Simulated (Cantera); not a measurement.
Source: NASA polynomial tables (part measured, part estimated), evaluated in Cantera. Values are per mole of reaction as written; species without (g) are pure solids or liquids, kept so even where they would boil at 1 bar.

4 NO(g) + CaS → SO2(g) + 2 N2O(g) + Ca

```tsv
T (K)	ΔH° (kJ)	ΔS° (J/K)	ΔG° (kJ)	log10 K	condensed phases
300	[?]	[?]	[?]	[?]	CaS(s), Ca(s)
1100	[?]	[?]	[?]	[?]	CaS(s), Ca(s)
1175	-15.6	-164.3	177.4	-7.89	CaS(s), Ca(l)
1250	-14.6	-163.4	189.7	-7.93	CaS(s), Ca(l)
1325	-13.6	-162.6	201.9	-7.96	CaS(s), Ca(l)
1400	-12.6	-161.9	214.1	-7.99	CaS(s), Ca(l)
1475	[?]	[?]	[?]	[?]	CaS(s), Ca(l)
```

**Question.** What belongs in the gaps?

**Answer.** 
- 300, ΔH° (kJ): -25.5
- 300, ΔS° (J/K): -169.0
- 300, ΔG° (kJ): 25.2
- 300, log10 K: -4.38
- 1100, ΔH° (kJ): -25.1
- 1100, ΔS° (J/K): -172.8
- 1100, ΔG° (kJ): 164.9
- 1100, log10 K: -7.83
- 1475, ΔH° (kJ): -11.5
- 1475, ΔS° (J/K): -161.1
- 1475, ΔG° (kJ): 226.2
- 1475, log10 K: -8.01
